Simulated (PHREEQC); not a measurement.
Part of a PHREEQC output (ion-association model, wateq4f.dat) (species under 1e-09 mol/kgw left out):

```
Initial solution 1.

-----------------------------Solution composition------------------------------

	Elements           Molality       Moles

	Ba                1.631e-05   1.631e-05
	Ca                9.755e-03   9.755e-03
	Cl                6.375e-03   6.375e-03
	Fe(3)             2.758e-03   2.758e-03
	K                 1.130e-04   1.130e-04
	Mg                5.388e-03   5.388e-03
	Na                7.308e-03   7.308e-03
	S(6)              2.061e-02   2.061e-02
	Zn                1.927e-04   1.927e-04

----------------------------Description of solution----------------------------

                                       pH  =   2.940
                                       pe  =  10.300
                        Activity of water  =   0.999
                 Ionic strength (mol/kgw)  =   4.884e-02
                       Mass of water (kg)  =   1.000e+00
                 Total alkalinity (eq/kg)  =  -6.726e-03
                       Temperature (°C)  =  82.00
                  Electrical balance (eq)  =   1.302e-05
 Percent error, 100*(Cat-|An|)/(Cat+|An|)  =   0.02
                               Iterations  =   7
                                  Total H  = 1.110193e+02
                                  Total O  = 5.559147e+01

----------------------------Distribution of species----------------------------

                                               Log       Log       Log    mole V
   Species          Molality    Activity  Molality  Activity     Gamma  cm³/mol

   H+              1.367e-03   1.148e-03    -2.864    -2.940    -0.076      0.00
   H2O             5.551e+01   9.992e-01     1.744    -0.000     0.000     18.56
Ba            1.631e-05
   Ba+2            8.578e-06   3.666e-06    -5.067    -5.436    -0.369     (0)
   BaSO4           7.732e-06   7.819e-06    -5.112    -5.107     0.005     (0)
Ca            9.755e-03
   Ca+2            6.155e-03   2.680e-03    -2.211    -2.572    -0.361     (0)
   CaSO4           3.518e-03   3.558e-03    -2.454    -2.449     0.005     (0)
   CaHSO4+         8.275e-05   6.642e-05    -4.082    -4.178    -0.095     (0)
Cl            6.375e-03
   Cl-             6.360e-03   5.055e-03    -2.197    -2.296    -0.100     (0)
   FeCl+2          7.149e-06   3.055e-06    -5.146    -5.515    -0.369     (0)
   ZnCl+           6.964e-06   5.562e-06    -5.157    -5.255    -0.098     (0)
   ZnCl2           3.528e-08   3.568e-08    -7.452    -7.448     0.005     (0)
   FeCl2+          1.886e-08   1.514e-08    -7.725    -7.820    -0.095     (0)
Fe(3)         2.758e-03
   FeOH+2          9.658e-04   4.128e-04    -3.015    -3.384    -0.369     (0)
   Fe(OH)2+        8.992e-04   7.304e-04    -3.046    -3.136    -0.090     (0)
   FeSO4+          7.308e-04   5.909e-04    -3.136    -3.228    -0.092     (0)
   Fe(SO4)2-       8.262e-05   6.632e-05    -4.083    -4.178    -0.095     (0)
   Fe2(OH)2+4      2.138e-05   6.348e-07    -4.670    -6.197    -1.527     (0)
   Fe+3            2.112e-05   4.391e-06    -4.675    -5.357    -0.682     (0)
   FeCl+2          7.149e-06   3.055e-06    -5.146    -5.515    -0.369     (0)
   FeHSO4+2        6.586e-06   2.734e-06    -5.181    -5.563    -0.382     (0)
   Fe(OH)3         6.519e-07   6.592e-07    -6.186    -6.181     0.005     (0)
   Fe3(OH)4+5      2.852e-07   1.171e-09    -6.545    -8.931    -2.387     (0)
   FeCl2+          1.886e-08   1.514e-08    -7.725    -7.820    -0.095     (0)
K             1.130e-04
   K+              1.059e-04   8.416e-05    -3.975    -4.075    -0.100     (0)
   KSO4-           7.141e-06   5.800e-06    -5.146    -5.237    -0.090     (0)
Mg            5.388e-03
   MgSO4           3.244e-03   3.280e-03    -2.489    -2.484     0.005     (0)
   Mg+2            2.145e-03   9.588e-04    -2.669    -3.018    -0.350     (0)
Na            7.308e-03
   Na+             7.104e-03   5.722e-03    -2.148    -2.242    -0.094     (0)
   NaSO4-          2.035e-04   1.653e-04    -3.691    -3.782    -0.090     (0)
S(6)          2.061e-02
   SO4-2           1.000e-02   4.256e-03    -2.000    -2.371    -0.371     (0)
   CaSO4           3.518e-03   3.558e-03    -2.454    -2.449     0.005     (0)
   MgSO4           3.244e-03   3.280e-03    -2.489    -2.484     0.005     (0)
   HSO4-           2.565e-03   2.062e-03    -2.591    -2.686    -0.095     (0)
   FeSO4+          7.308e-04   5.909e-04    -3.136    -3.228    -0.092     (0)
   NaSO4-          2.035e-04   1.653e-04    -3.691    -3.782    -0.090     (0)
   CaHSO4+         8.275e-05   6.642e-05    -4.082    -4.178    -0.095     (0)
   Fe(SO4)2-       8.262e-05   6.632e-05    -4.083    -4.178    -0.095     (0)
   ZnSO4           7.066e-05   7.146e-05    -4.151    -4.146     0.005     (0)
   BaSO4           7.732e-06   7.819e-06    -5.112    -5.107     0.005     (0)
   KSO4-           7.141e-06   5.800e-06    -5.146    -5.237    -0.090     (0)
   FeHSO4+2        6.586e-06   2.734e-06    -5.181    -5.563    -0.382     (0)
   Zn(SO4)2-2      4.120e-06   1.710e-06    -5.385    -5.767    -0.382     (0)
Zn            1.927e-04
   Zn+2            1.110e-04   4.956e-05    -3.955    -4.305    -0.350     (0)
   ZnSO4           7.066e-05   7.146e-05    -4.151    -4.146     0.005     (0)
   ZnCl+           6.964e-06   5.562e-06    -5.157    -5.255    -0.098     (0)
   Zn(SO4)2-2      4.120e-06   1.710e-06    -5.385    -5.767    -0.382     (0)
   ZnCl2           3.528e-08   3.568e-08    -7.452    -7.448     0.005     (0)
   ZnOH+           2.221e-09   1.783e-09    -8.653    -8.749    -0.095     (0)

------------------------------Saturation indices-------------------------------

  Phase               SI** log IAP   log K(355 K,   1 atm)

  Barite            1.72     -7.81   -9.53  BaSO4
  Bianchite        -4.89     -6.68   -1.78  ZnSO4:6H2O
  Brucite         -10.79      2.86   13.65  Mg(OH)2
  Epsomite         -3.58     -5.39   -1.81  MgSO4:7H2O
  Fe(OH)2.7Cl.3     4.93      1.89   -3.04  Fe(OH)2.7Cl0.3
  Fe(OH)3(a)       -1.43      3.46    4.89  Fe(OH)3
  Goethite          6.17      3.46   -2.70  FeOOH
  Goslarite        -5.11     -6.68   -1.57  ZnSO4:7H2O
  Gypsum           -0.19     -4.94   -4.75  CaSO4:2H2O
  H2(g)           -26.48    -29.84   -3.36  H2
  H2O(g)           -0.27     -0.00    0.27  H2O
  Halite           -6.23     -4.54    1.69  NaCl
  Hematite         14.56      6.92   -7.64  Fe2O3
  Jarosite(ss)      2.86     -6.97   -9.83  (K0.77Na0.03H0.2)Fe3(SO4)2(OH)6
  Jarosite-K        5.64     -7.25  -12.89  KFe3(SO4)2(OH)6
  Jarosite-Na       4.12     -5.42   -9.54  NaFe3(SO4)2(OH)6
  JarositeH         5.76     -6.12  -11.88  (H3O)Fe3(SO4)2(OH)6
  Maghemite         0.54      6.92    6.39  Fe2O3
  Mirabilite       -7.98     -6.86    1.12  Na2SO4:10H2O
  O2(g)           -14.16    -17.26   -3.11  O2
  Portlandite     -15.85      3.31   19.15  Ca(OH)2
  Thenardite       -6.61     -6.86   -0.25  Na2SO4
  Zincite(c)       -6.99      1.57    8.57  ZnO
  Zincosite        -7.43     -6.68    0.75  ZnSO4
  Zn(OH)2-a       -10.88      1.57   12.45  Zn(OH)2
  Zn(OH)2-b       -10.18      1.57   11.75  Zn(OH)2
  Zn(OH)2-c       -10.63      1.57   12.20  Zn(OH)2
  Zn(OH)2-e        -9.93      1.57   11.50  Zn(OH)2
  Zn(OH)2-g       -10.14      1.57   11.71  Zn(OH)2
  Zn2(OH)2SO4     -12.60     -5.10    7.50  Zn2(OH)2SO4
  Zn2(OH)3Cl      -17.29     -2.09   15.20  Zn2(OH)3Cl
  Zn3O(SO4)2      -23.50    -11.78   11.73  ZnO:2ZnSO4
  Zn4(OH)6SO4     -30.35     -1.95   28.40  Zn4(OH)6SO4
  Zn5(OH)8Cl2     -41.10     -2.60   38.50  Zn5(OH)8Cl2
  ZnCl2           -13.87     -8.90    4.97  ZnCl2
  ZnMetal         -46.34    -24.90   21.43  Zn
  ZnO(a)           -9.74      1.57   11.31  ZnO
  ZnSO4:H2O        -4.85     -6.68   -1.82  ZnSO4:H2O

**For a gas, SI = log10(fugacity). Fugacity = pressure * phi / 1 atm.
  For ideal gases, phi = 1.
```

What share of the Na does its main species hold, and what mean charge does dissolved Na carry?

Na+ holds 97 % of the Na; over all its species the charge per Na is 0.94.

This is a speciation only: nothing precipitates in the calculation. Saturation is exceeded, for instance for Barite, Jarosite-K; the values hold only as long as no solid forms. Complexes and solids missing from the database can't appear. Away from 25 °C the constants follow the database's enthalpies or fits; those with neither stay at their 25 °C values. Rows of some solids may be left out of the saturation table. Solids whose constants lack an enthalpy keep their 25 °C log K in the table.
